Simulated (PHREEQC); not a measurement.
0.073 g of hydrous ferric oxide (600 m²/g; 0.2 weak and 0.005 strong sites per Fe, Dzombak-Morel constants, diffuse double layer) in 1 kg of water with 0.005 mol/kgw of an inert sodium salt and 0.002 mmol/kgw SrCl2 and 0.00045 mmol/kgw CuSO4, at 25 °C; the pH is set by adding NaOH or the inert anion's acid. O2 is buffered at 0.21 atm. The system is closed to CO2. Nothing may precipitate in this run.

Computed with PHREEQC (ion-association model, wateq4f.dat).

### Question
Predict S sorbed (%), Cu sorbed (%) at pH = 3.38, 6, 7.5, 9.

### Answer
```json
[
 {"pH": "3.38", "S sorbed (%)": "100.0", "Cu sorbed (%)": "0.1"},
 {"pH": "6", "S sorbed (%)": "81.0", "Cu sorbed (%)": "95.9"},
 {"pH": "7.5", "S sorbed (%)": "0.9", "Cu sorbed (%)": "99.9"},
 {"pH": "9", "S sorbed (%)": "0.0", "Cu sorbed (%)": "99.8"}
]
```

The database's constant for dissolved Cu(OH)2 is higher than later reviews accept. The oxide is taken as insoluble; below pH 4 it would dissolve.
